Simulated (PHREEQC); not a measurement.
PHREEQC input (ion-association model, phreeqc.dat):

```
SOLUTION 1
  temp 25
  units mmol/kgw
  pH 7 charge
END
USE solution 1
INCREMENTAL_REACTIONS true
KINETICS 1
  Quartz
    -formula SiO2
    -m0 0.037
    -parms 5 1
  -steps 3.125e+06 3.125e+06 3.125e+06 3.125e+06 3.12e+06 3.13e+06 3.13e+06 3.12e+06 3.12e+06 3.13e+06 3.13e+06 3.12e+06 3.12e+06 3.13e+06 3.13e+06 3.12e+06
  -cvode true
EQUILIBRIUM_PHASES 1
  CO2(g) -3.4 10
  O2(g) -0.68 10
SELECTED_OUTPUT 1
  -reset false
  -pH true
  -pe true
  -ionic_strength true
  -water true
  -kinetic_reactants Quartz
  -totals C Si C(-4) C(4)
  -molalities H+ H4SiO4 CO3-2 OH- O2 HCO3- CO2 (CO2)2 H3SiO4- H2SiO4-2
  -saturation_indices Quartz SiO2(a)
PRINT
  -reset false
END
```

Selected output (columns that matter, 16 of 16 rows; time (s) added in front):

```
time (s)	mu	Si	m_H4SiO4	si_Quartz	si_SiO2(a)	dk_Quartz
3.125e+06	2.4613e-06	1.1746e-08	1.1745e-08	-3.9497	-5.2183	-1.1746e-08
6.25e+06	2.4613e-06	2.3491e-08	2.349e-08	-3.6487	-4.9173	-1.1745e-08
9.375e+06	2.4613e-06	3.5235e-08	3.5232e-08	-3.4726	-4.7413	-1.1744e-08
1.25e+07	2.4613e-06	4.6977e-08	4.6974e-08	-3.3477	-4.6164	-1.1742e-08
1.562e+07	2.4613e-06	5.8699e-08	5.8695e-08	-3.251	-4.5196	-1.1722e-08
1.875e+07	2.4613e-06	7.0457e-08	7.0453e-08	-3.1717	-4.4403	-1.1758e-08
2.188e+07	2.4613e-06	8.2214e-08	8.2209e-08	-3.1047	-4.3733	-1.1757e-08
2.5e+07	2.4613e-06	9.3932e-08	9.3927e-08	-3.0468	-4.3154	-1.1718e-08
2.812e+07	2.4613e-06	1.0565e-07	1.0564e-07	-2.9957	-4.2644	-1.1717e-08
3.125e+07	2.4613e-06	1.174e-07	1.174e-07	-2.9499	-4.2186	-1.1753e-08
3.438e+07	2.4613e-06	1.2915e-07	1.2915e-07	-2.9085	-4.1771	-1.1752e-08
3.75e+07	2.4613e-06	1.4087e-07	1.4086e-07	-2.8708	-4.1394	-1.1713e-08
4.062e+07	2.4613e-06	1.5258e-07	1.5257e-07	-2.8361	-4.1047	-1.1712e-08
4.375e+07	2.4613e-06	1.6433e-07	1.6432e-07	-2.8039	-4.0725	-1.1748e-08
4.688e+07	2.4613e-06	1.7607e-07	1.7606e-07	-2.7739	-4.0425	-1.1746e-08
5e+07	2.4613e-06	1.8778e-07	1.8777e-07	-2.746	-4.0146	-1.1708e-08
```
